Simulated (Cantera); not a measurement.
Cantera run:

```python
import numpy as np
import cantera as ct

gas_names = """
    CHCL3 CH3 FeCL3 C3H8 C2H6 C2H2,acetylene FeCL2 HCL
""".split()
cond_names = """
    Fe(a) Fe(c) Fe(d) Fe(L) FeCL3(s) FeCL3(L)
""".split()


# ... load() reads the species with a 1 bar reference pressure and builds the phases ...
species = {s.name: s for s in load("nasa_gas.yaml", gas_names) + load("nasa_condensed.yaml", cond_names)}
# Each term lists the table entries of one substance; the one whose range holds T is used.
reactions = {
    'CHCl3(g) + Fe + 5 CH3(g) = FeCl3(g) + 2 C3H8(g)':
        [(-1, ['CHCL3']), (-1, ['Fe(a)', 'Fe(c)', 'Fe(d)', 'Fe(L)']), (-5, ['CH3']), (1, ['FeCL3']), (2, ['C3H8'])],
    '4 FeCl3 + C2H6(g) = C2H2(g) + 4 FeCl2(g) + 4 HCl(g)':
        [(-4, ['FeCL3(s)', 'FeCL3(L)']), (-1, ['C2H6']), (1, ['C2H2,acetylene']), (4, ['FeCL2']), (4, ['HCL'])],
}


def pick(names, T):
    return next(species[n] for n in names if species[n].thermo.min_temp <= T <= species[n].thermo.max_temp)


results = []
for label, terms in reactions.items():
    print(label)
    print("     T/K   dH/kJ  dS/(J/K)   dG/kJ   log10 K")
    for T in [573, 648, 723, 798, 873, 948, 1023, 1098]:
        used = [(nu, pick(names, T)) for nu, names in terms]
        dH = sum(nu * s.thermo.h(T) for nu, s in used) / 1e6
        dS = sum(nu * s.thermo.s(T) for nu, s in used) / 1e3
        dG = dH - T * dS / 1e3
        logK = -dG * 1e6 / (ct.gas_constant * T * np.log(10))
        results.append((label, T, dH, dS, dG, logK, [s.name for _, s in used]))
        print(f"{T:8g} {dH:8.1f} {dS:8.1f} {dG:8.1f} {logK:8.2f}")
```

It prints:

```
CHCl3(g) + Fe + 5 CH3(g) = FeCl3(g) + 2 C3H8(g)
     T/K   dH/kJ  dS/(J/K)   dG/kJ   log10 K
     573  -1104.8   -434.9   -855.6    77.99
     648  -1106.0   -437.0   -822.8    66.33
     723  -1106.9   -438.2   -790.0    57.08
     798  -1107.4   -438.9   -757.1    49.56
     873  -1107.8   -439.4   -724.2    43.33
     948  -1108.3   -439.9   -691.2    38.09
    1023  -1109.1   -440.8   -658.2    33.61
    1098  -1110.8   -442.4   -625.1    29.73
4 FeCl3 + C2H6(g) = C2H2(g) + 4 FeCl2(g) + 4 HCl(g)
     T/K   dH/kJ  dS/(J/K)   dG/kJ   log10 K
     573    947.0   1281.8    212.6   -19.38
     648    759.5    958.2    138.6   -11.17
     723    743.9    935.4     67.6    -4.88
     798    728.1    914.6     -1.8     0.12
     873    712.2    895.6    -69.7     4.17
     948    696.2    878.0   -136.2     7.50
    1023    680.2    861.7   -201.4    10.28
    1098    664.1    846.6   -265.5    12.63
```

Standard-state values (1 bar) from the NASA 1993 polynomials, evaluated with Cantera. Condensed species are held in their standard states even where they would react or evaporate.
